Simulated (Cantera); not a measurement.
## Equilibrium for silicon carbide growth: SiCl4 + C3H8 + H2

Input: 1 mol SiCl4, a varied amount of C3H8, 81 mol H2, held at 1.58 Torr.

These are equilibrium values from Cantera (NASA tables, ideal gas, pure condensed phases), not measurements of a reactor. Candidate condensed phases: C, C6H6, C7H8, C8H18, Si, SiC; 109 gas species. Mutual solubility and eutectic melting of coexisting phases are not modelled. The tables' values for SiCl3 are old estimates. The numbers say what is thermodynamically allowed, not how fast it happens.

Stable condensed phases:

```
T in K \ n(C3H8) in mol
         0.012 0.016 0.021 0.029 0.039 0.053 0.072 0.097  0.13  0.18
   2450      A     A     A     A     A     A     A     A     A     A
   2350      A     A     A     A     A     A     A     A     A     A
   2250      A     A     A     A     A     A     A     A     A     A
   2150      A     A     A     A     A     A     A     A     A     B
   2050      A     C     C     C     C     C     C     C     C     C
   1950      C     C     C     C     C     C     C     C     C     C
   1850      D     D     D     D     D     D     D     D     C     C
   1750      D     D     D     D     D     D     D     D     D     C
   1650      D     D     D     D     D     D     D     D     D     D
   1550      D     D     D     D     D     D     D     D     D     D
   1450      D     D     D     D     D     D     D     D     D     D
   1350      D     D     D     D     D     D     D     D     D     D
   1250      D     D     D     D     D     D     D     D     D     D
   1150      D     D     D     D     D     D     D     D     D     D
```

A: gas only; B: C; C: SiC; D: Si + SiC.
